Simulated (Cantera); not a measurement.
An isothermal, constant-pressure homogeneous reactor starts with 0.526 % C2H6, 0.238 % O2, 99.2 % N2, equivalence ratio 7.7, at 1048 K and 0.540 bar.

Computed with Cantera and GRI-Mech 3.0 (53 species, 325 reactions). GRI-Mech 3.0 stops at C3 and has no aromatics, soot or wall deposition, so with more carbon than oxygen in the feed, carbon stays in small species such as C2H2 where larger ones or solid carbon would form.

x: mole fraction; the columns are a selection and need not sum to one.

```tsv
t (s)	x C2H6	x O2	x C2H	x H2O	x CH2	x CH2O
0.000200	0.00526	0.00238	<1e-12	6.67e-12	<1e-12	2.59e-12
0.000535	0.00526	0.00238	<1e-12	1.02e-10	<1e-12	1.84e-11
0.00143	0.00526	0.00238	<1e-12	1.43e-9	<1e-12	1.58e-10
0.00382	0.00526	0.00238	<1e-12	1.65e-8	<1e-12	(withheld)
0.0102	0.00526	0.00238	<1e-12	1.79e-7	<1e-12	(withheld)
0.0273	0.00524	0.00238	<1e-12	1.57e-6	<1e-12	(withheld)
0.0731	0.00514	0.00237	<1e-12	1.71e-5	<1e-12	(withheld)
0.196	0.00359	0.00211	<1e-12	0.000369	1.90e-10	(withheld)
0.523	0.000247	0.000379	2.10e-12	0.00165	1.28e-9	(withheld)
1.40	4.39e-5	3.92e-5	<1e-12	0.00177	1.17e-10	(withheld)
3.74	1.80e-5	7.56e-6	<1e-12	0.00178	9.22e-12	(withheld)
10.0	1.15e-5	1.83e-6	<1e-12	0.00178	1.18e-12	(withheld)
```

### Question
Some entries are withheld; supply them.

### Answer

- 0.00382, x CH2O: 3.04e-9
- 0.0102, x CH2O: 6.85e-8
- 0.0273, x CH2O: 6.00e-7
- 0.0731, x CH2O: 2.99e-6
- 0.196, x CH2O: 6.08e-5
- 0.523, x CH2O: 2.66e-5
- 1.40, x CH2O: 3.39e-6
- 3.74, x CH2O: 6.53e-7
- 10.0, x CH2O: 1.54e-7
